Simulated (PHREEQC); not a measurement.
Predominance of As at 25 °C: total As 5e-06 mol/kgw, P 0.00054, F 0.00099, in an inert sodium salt; pH is set by adding NaOH or an inert acid, and the ionic strength runs from 0.015 to 0.15 mol/kgw over the map. No CO2 enters from the air. The second axis is pe, inside the stability field of water, with full redox equilibrium. The run lets Arsenolite, As_native precipitate or redissolve, and no other solid.  Each point names the form that holds most of the As.

Model: ion-association model, wateq4f.dat, run in PHREEQC.

Task: At pe = 8, how does the predominant form change with pH (grid from 1 to 12, step 1)?

Result: H3AsO3 (aq) at pH 1; H3AsO4 (aq) at pH 2; H2AsO4- at pH 3 to 7; HAsO4-2 at pH 8 to 11; AsO4-3 at pH 12.

Task: At pe = -8.5, how does the predominant form change with pH (grid from 9 to 13, step 1)?

Result: As_native (solid) at pH 9 to 10; H2AsO3- at pH 11; AsO4-3 at pH 12 to 13.

Phases and species missing from the database can't appear, and slow reactions may keep a real system off this map. H3PO4, which wateq4f.dat lacks, is added to it with the constant of phreeqc.dat.
